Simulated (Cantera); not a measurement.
Input (Python, Cantera) and output of one run.

```python
import numpy as np
import cantera as ct

gas_names = """
    C CF CF2 CF3 CF4 C2 C2F2 C2F4 C3 C4 C5 F F2
""".split()
cond_names = """
    C(gr)
""".split()


# ... load() reads the species with a 1 bar reference pressure and builds the phases ...
atoms = {
    'c-C4F8': {'C': 4, 'F': 8},
}
top_T = {'C(gr)': 4500}  # K; cautious upper limits of use, not melting points


# ... equilibrate(T, P, feed) seeds the gas with the atoms and calls Mixture.equilibrate('TP', solver="gibbs", rtol=1e-10, max_steps=50000) ...
results = []
feed = {'c-C4F8': 1}  # mol
T = 2948  # K
for P in [1, 10, 100, 1000, 10000, 100000]:
    mix = equilibrate(T, P, feed)
    results.append((T, P, feed, dict(zip(mix.species_names, mix.species_moles))))

top = {s: max(r[3][s] / sum(r[3][g] for g in gas_names) for r in results) for s in gas_names}
cols = sorted((s for s in top if top[s] > 0.001), key=lambda s: -top[s])[:6]
seen = [c for c in cond_names if any(r[3].get(c, 0) > 1e-12 for r in results)]
print("log10 of partial pressures in bar; condensed amounts in mol")
print(f"{'P/Pa':>10s}" + "".join(f"{s[:9]:>10s}" for s in cols + seen))
for T, P, feed, n in results:
    ng = sum(n[g] for g in gas_names)
    print(f"{P:10.4g}" + "".join(f"{np.log10(max(n[s] / ng * P / 1e5, 1e-99)):10.3f}" for s in cols)
          + "".join(f"{n.get(c, 0):10.4g}" for c in seen))
```

Output:

```
log10 of partial pressures in bar; condensed amounts in mol
      P/Pa         F       CF2         C        C3        CF       CF4     C(gr)
         1    -5.160   -10.473    -5.561    -6.891    -7.192   -20.560         0
        10    -4.113    -7.792    -4.974    -5.132    -5.558   -15.785         0
       100    -3.103    -5.394    -4.595    -3.995    -4.169   -11.367         0
      1000    -2.078    -3.261    -4.514    -3.751    -3.062    -7.184     2.427
     1e+04    -1.206    -1.517    -4.514    -3.751    -2.190    -3.694     1.683
     1e+05    -0.562    -0.229    -4.514    -3.751    -1.546    -1.120    0.9084
```

Method: chemical equilibrium by Gibbs-energy minimisation in Cantera with the NASA 1993 tables (ideal gas, pure condensed phases). The feed counts by its element totals alone. The tables' values for C2F4 are old estimates; treat these amounts as uncertain. Gases not in the tables: C2F6 and larger saturated fluorocarbons.
